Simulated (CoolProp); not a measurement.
The fluid at 293.15 K and 0.138 MPa is compressed adiabatically to 0.48 MPa with isentropic efficiency 1. The same conditions are run with several fluids, on thermodynamics alone (safety and materials aside).

Computed with CoolProp (reference Helmholtz-energy equation of state of each fluid (n-perfluorobutane: Gao 2022; CF3OCH3 (HFE-143m): Akasaka 2012; propylene: Lemmon 2013; CHF3 (R23): Penoncello 2003; dry air: Lemmon 2000)). Blends and air are pseudo-pure fits.

Rank n-perfluorobutane, CF3OCH3 (HFE-143m), propylene, CHF3 (R23), dry air by work (kJ/kg), highest first.

dry air (126), propylene (75.9), CHF3 (R23) (47.3), CF3OCH3 (HFE-143m) (30.5), n-perfluorobutane (11.8)

| fluid | final temperature (K) | final phase | final density (kg/m³) |
|---|---|---|---|
| n-perfluorobutane | 317.8 | two-phase, vapour fraction 0.929 | 54.7 |
| CF3OCH3 (HFE-143m) | 330.9 | gas | 19.0 |
| propylene | 344.0 | gas | 7.39 |
| CHF3 (R23) | 357.0 | gas | 11.5 |
| dry air | 418.2 | gas | 3.99 |
